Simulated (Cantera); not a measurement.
Cantera with NASA thermochemical tables; ideal gases at 1 bar, condensed phases pure. Values are per mole of reaction as written; species without (g) are pure solids or liquids, kept so even where they would boil at 1 bar.

2 CrO₃(g) + 3 CrN ⇌ 5 Cr + 3 NO₂(g)

| T (K) | ΔH° (kJ) | ΔS° (J/K) | ΔG° (kJ) | log10 K |
|---|---|---|---|---|
| 523 | 1034.0 | 178.6 | 940.6 | -93.94 |
| 573 | 1033.0 | 176.7 | 931.7 | -84.93 |
| 623 | 1032.1 | 175.2 | 922.9 | -77.38 |
| 673 | 1031.3 | 174.0 | 914.2 | -70.95 |
| 723 | 1030.6 | 173.0 | 905.5 | -65.42 |
| 773 | 1029.9 | 172.1 | 896.9 | -60.61 |
| 823 | 1029.4 | 171.5 | 888.3 | -56.38 |
| 873 | (withheld) | (withheld) | (withheld) | (withheld) |
| 923 | (withheld) | (withheld) | (withheld) | (withheld) |
| 973 | 1028.7 | 170.7 | 862.7 | -46.31 |

Q: Complete the blanks.

A: 
- 873, ΔH° (kJ): 1029.1
- 873, ΔS° (J/K): 171.0
- 873, ΔG° (kJ): 879.7
- 873, log10 K: -52.64
- 923, ΔH° (kJ): 1028.8
- 923, ΔS° (J/K): 170.8
- 923, ΔG° (kJ): 871.2
- 923, log10 K: -49.30
